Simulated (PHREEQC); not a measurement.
HCl is added in steps, without added water, to 1 kg of water holding 0.0053 mol/kgw NH4HS and 0.00052 mol/kgw NaAsO2, at 25 °C. No oxygen is let in. The system is closed to CO2. The run lets Arsenolite, As2S3(am), Halite precipitate or redissolve, and no other solid.

Base run: PHREEQC, ion-association model, wateq4f.dat. Each further column changes one thing. The table gives H2S (mol/kgw).

```csv
HCl added (mol),base,temperature from 25 to 65 °C,diluted 10-fold with water,no solid may form
0,6.84e-5,0.000277,7.85e-6,6.84e-5
0.003,0.00198,0.00206,0.000452,0.00198
0.006,0.00450,0.00426,0.000452,0.00426
0.009,0.00452,0.00426,0.000452,0.00426
0.012,0.00452,0.00426,0.000452,0.00426
0.015,0.00452,0.00426,0.000452,0.00426
0.018,0.00452,0.00426,0.000452,0.00426
```

The polysulfide entries of wateq4f.dat were taken out for this run. At this temperature some constants are extrapolated from 25 °C, and those without enthalpy data are left unchanged. In at least one series the solution becomes supersaturated in solids that the run did not let form, among them As2S3(am).
